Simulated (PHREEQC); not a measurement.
PHREEQC input (ion-association model, phreeqc.dat):

```
SOLUTION 1
  temp 25
  units mol/kgw
  pH 7 charge
  Cl 0.42
  Cu(2) 0.21
  C(4) 1 CO2(g) 0
END
```

Output (species under 1e-10 mol/kgw left out):

```
Initial solution 1.

-----------------------------Solution composition------------------------------

	Elements           Molality       Moles

	C(4)              3.068e-02   3.068e-02  Equilibrium with CO2(g)
	Cl                4.200e-01   4.200e-01
	Cu(2)             2.100e-01   2.100e-01

----------------------------Description of solution----------------------------

                                       pH  =   3.240      Charge balance
                                       pe  =   4.000
    Specific Conductance (µS/cm,  25°C)  = 29212
                        Density (g/cm³)  =   1.02251
                               Volume (L)  =   1.00694
                        Activity of water  =   0.990
                 Ionic strength (mol/kgw)  =   5.390e-01
                       Mass of water (kg)  =   1.000e+00
                 Total alkalinity (eq/kg)  =   5.113e-17
                       Total CO2 (mol/kg)  =   3.068e-02
                       Temperature (°C)  =  25.00
                  Electrical balance (eq)  =  -1.082e-16
 Percent error, 100*(Cat-|An|)/(Cat+|An|)  =  -0.00
                               Iterations  =  11
                                  Total H  = 1.110139e+02
                                  Total O  = 5.556833e+01

----------------------------Distribution of species----------------------------

                                               Log       Log       Log    mole V
   Species          Molality    Activity  Molality  Activity     Gamma  cm³/mol

   H+              7.549e-04   5.752e-04    -3.122    -3.240    -0.118      0.00
   H2O             5.551e+01   9.896e-01     1.744    -0.005     0.000     18.07
C(4)          3.068e-02
   CO2             2.989e-02   3.384e-02    -1.524    -1.471     0.054     34.43
   CuHCO3+         7.139e-04   5.251e-04    -3.146    -3.280    -0.133     (0)
   HCO3-           3.766e-05   2.589e-05    -4.424    -4.587    -0.163     26.59
   (CO2)2          1.857e-05   2.102e-05    -4.731    -4.677     0.054     68.87
   CuCO3           4.052e-07   4.587e-07    -6.392    -6.338     0.054     (0)
Cl            4.200e-01
   Cl-             3.733e-01   2.408e-01    -0.428    -0.618    -0.190     18.71
   CuCl+           4.066e-02   2.622e-02    -1.391    -1.581    -0.191      1.69
   CuCl2           2.995e-03   3.390e-03    -2.524    -2.470     0.054     31.02
   CuCl3-          4.492e-06   2.896e-06    -5.348    -5.538    -0.191     (0)
   CuCl4-2         1.669e-08   3.495e-09    -7.778    -8.457    -0.679     (0)
Cu(2)         2.100e-01
   Cu+2            1.656e-01   4.046e-02    -0.781    -1.393    -0.612    -25.41
   CuCl+           4.066e-02   2.622e-02    -1.391    -1.581    -0.191      1.69
   CuCl2           2.995e-03   3.390e-03    -2.524    -2.470     0.054     31.02
   CuHCO3+         7.139e-04   5.251e-04    -3.146    -3.280    -0.133     (0)
   CuCl3-          4.492e-06   2.896e-06    -5.348    -5.538    -0.191     (0)
   CuOH+           1.080e-06   6.961e-07    -5.967    -6.157    -0.191     (0)
   Cu2(OH)2+2      7.247e-07   2.120e-07    -6.140    -6.674    -0.534     (0)
   CuCO3           4.052e-07   4.587e-07    -6.392    -6.338     0.054     (0)
   CuCl4-2         1.669e-08   3.495e-09    -7.778    -8.457    -0.679     (0)
   Cu(OH)2         2.210e-09   2.502e-09    -8.656    -8.602     0.054     (0)

------------------------------Saturation indices-------------------------------

  Phase               SI** log IAP   log K(298 K,   1 atm)

  CO2(g)           -0.00     -1.47   -1.47  CO2	 Pressure   1.0 atm, phi 0.994
  H2(g)           -14.53    -17.63   -3.10  H2
  H2O(g)           -1.51     -0.00    1.50  H2O
  O2(g)           -54.24    -57.13   -2.89  O2

**For a gas, SI = log10(fugacity). Fugacity = pressure * phi / 1 atm.
  For ideal gases, phi = 1.
```

This is a speciation only: nothing precipitates in the calculation. Complexes and solids missing from the database can't appear. Rows of some solids may be left out of the saturation table. The pe isn't typed and stays at its default of 4, so the indices of metals, sulfur and redox gases mean little. The printed conductance leaves out ions that have no diffusion coefficient in the database.
